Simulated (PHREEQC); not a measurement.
PHREEQC input (ion-association model, phreeqc.dat):

```
SOLUTION 1
  temp 47
  units mol/kgw
  pH 7 charge
  Cl 1.324
  Cu(2) 0.65
  B 0.0011
END
```

Output (species under 1e-08 mol/kgw left out):

```
Initial solution 1.

-----------------------------Solution composition------------------------------

	Elements           Molality       Moles

	B                 1.100e-03   1.100e-03
	Cl                1.324e+00   1.324e+00
	Cu(2)             6.500e-01   6.500e-01

----------------------------Description of solution----------------------------

                                       pH  =   1.755      Charge balance
                                       pe  =   4.000
    Specific Conductance (µS/cm,  47°C)  = 87331
                        Density (g/cm³)  =   1.06333
                               Volume (L)  =   1.02352
                        Activity of water  =   0.973
                 Ionic strength (mol/kgw)  =   1.156e+00
                       Mass of water (kg)  =   1.000e+00
                 Total alkalinity (eq/kg)  =  -2.400e-02
                       Temperature (°C)  =  47.00
                  Electrical balance (eq)  =   2.071e-13
 Percent error, 100*(Cat-|An|)/(Cat+|An|)  =   0.00
                               Iterations  =  13
                                  Total H  = 1.110397e+02
                                  Total O  = 5.550952e+01

----------------------------Distribution of species----------------------------

                                               Log       Log       Log    mole V
   Species          Molality    Activity  Molality  Activity     Gamma  cm³/mol

   H+              2.400e-02   1.756e-02    -1.620    -1.755    -0.136      0.00
   H2O             5.551e+01   9.734e-01     1.744    -0.012     0.000     18.21
B             1.100e-03
   H3BO3           1.100e-03   1.435e-03    -2.959    -2.843     0.116     40.53
Cl            1.324e+00
   Cl-             8.885e-01   5.242e-01    -0.051    -0.280    -0.229     19.34
   CuCl+           3.309e-01   1.925e-01    -0.480    -0.716    -0.235     -1.15
   CuCl2           5.184e-02   6.764e-02    -1.285    -1.170     0.116     50.38
   CuCl3-          3.109e-04   1.809e-04    -3.507    -3.743    -0.235     (0)
   CuCl4-2         5.049e-06   7.636e-07    -5.297    -6.117    -0.820     (0)
Cu(2)         6.500e-01
   CuCl+           3.309e-01   1.925e-01    -0.480    -0.716    -0.235     -1.15
   Cu+2            2.669e-01   5.004e-02    -0.574    -1.301    -0.727    -25.11
   CuCl2           5.184e-02   6.764e-02    -1.285    -1.170     0.116     50.38
   CuCl3-          3.109e-04   1.809e-04    -3.507    -3.743    -0.235     (0)
   CuCl4-2         5.049e-06   7.636e-07    -5.297    -6.117    -0.820     (0)
   CuOH+           4.766e-08   2.773e-08    -7.322    -7.557    -0.235     (0)

------------------------------Saturation indices-------------------------------

  Phase               SI** log IAP   log K(320 K,   1 atm)

  H2(g)           -11.61    -14.75   -3.13  H2
  H2O(g)           -0.99     -0.01    0.98  H2O
  O2(g)           -53.28    -56.29   -3.02  O2

**For a gas, SI = log10(fugacity). Fugacity = pressure * phi / 1 atm.
  For ideal gases, phi = 1.
```

Precipitation was switched off in this run. The ionic strength is past about 0.7 mol/kgw, beyond the range of this activity model, so the values are rough. At this temperature some constants are extrapolated from 25 °C, and those without enthalpy data are left unchanged. Rows of some solids may be left out of the saturation table. The pe isn't typed and stays at its default of 4, so the indices of metals, sulfur and redox gases mean little. The printed conductance leaves out ions that have no diffusion coefficient in the database. Solids whose constants lack an enthalpy keep their 25 °C log K in the table.
